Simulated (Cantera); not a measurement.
Ti + O2 + N2 (metals in furnace atmospheres)

Input: 1 mol Ti, a varied amount of O2, 31 mol N2, at 1200 K and 3.20 bar.

These are equilibrium values from Cantera (NASA tables, ideal gas, pure condensed phases), not measurements of a reactor. Candidate condensed phases: Ti, TiN, TiO, TiO2, Ti2O3, Ti3O5, Ti4O7; 12 gas species. Mutual solubility and eutectic melting of coexisting phases are not modelled. TiN: taken at fixed stoichiometry. The numbers say what is thermodynamically allowed, not how fast it happens.

| n(O2) (mol) | x N2 | x O2 | x NO | x NO2 | x N2O | x O | n TiN(s) | n TiO2(rutile) |
|---|---|---|---|---|---|---|---|---|
| 0.046 | 1.00 | <1e-12 | <1e-12 | <1e-12 | <1e-12 | <1e-12 | 0.954 | 0.0460 |
| 0.064 | 1.00 | <1e-12 | <1e-12 | <1e-12 | <1e-12 | <1e-12 | 0.936 | 0.0640 |
| 0.09 | 1.00 | <1e-12 | <1e-12 | <1e-12 | <1e-12 | <1e-12 | 0.910 | 0.0900 |
| 0.12 | 1.00 | <1e-12 | <1e-12 | <1e-12 | <1e-12 | <1e-12 | 0.880 | 0.120 |
| 0.17 | 1.00 | <1e-12 | <1e-12 | <1e-12 | <1e-12 | <1e-12 | 0.830 | 0.170 |
| 0.24 | 1.00 | <1e-12 | <1e-12 | <1e-12 | <1e-12 | <1e-12 | 0.760 | 0.240 |
| 0.34 | 1.00 | <1e-12 | <1e-12 | <1e-12 | <1e-12 | <1e-12 | 0.660 | 0.340 |
| 0.47 | 1.00 | <1e-12 | <1e-12 | <1e-12 | <1e-12 | <1e-12 | 0.530 | 0.470 |
| 0.65 | 1.00 | <1e-12 | <1e-12 | <1e-12 | <1e-12 | <1e-12 | 0.350 | 0.650 |
| 0.91 | 1.00 | <1e-12 | <1e-12 | <1e-12 | <1e-12 | <1e-12 | 0.0900 | 0.910 |
| 1.3 | 0.990 | 0.00956 | 4.68e-5 | 3.03e-7 | 6.58e-9 | 1.37e-9 | 0 | 1.00 |
| 1.8 | 0.975 | 0.0251 | 7.52e-5 | 7.89e-7 | 1.05e-8 | 2.22e-9 | 0 | 1.00 |
x: gas mole fraction; n: condensed amount in mol.

From 0.046 mol O2 to 0.91 mol O2 the condensed part is TiN(s) + TiO2(rutile). From 1.3 mol O2 to 1.8 mol O2 the condensed part is TiO2(rutile).
